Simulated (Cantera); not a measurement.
# Ignition delay

Mixture: C2H4 : O2 : N2 = 1 : 7.32 : 27.8 (molar parts), at 1.00 bar, adiabatic and at constant volume. Ignition delay is the time to a rise of 400 K.

Model: GRI-Mech 3.0 (53 species, 325 reactions), integrated in Cantera. GRI-Mech 3.0 was tuned for natural gas; its chemistry of ethylene as a main component is partial and can be far from experiment.

```
T0 (K)  delay (ms)
------  ----------
1075          8.73
1125          1.82
1175         0.507
1225         0.245
1275         0.151
1325         0.105
1375        0.0783
1425        0.0607
```

The apparent activation energy between 1325 and 1425 K is 87 kJ/mol.
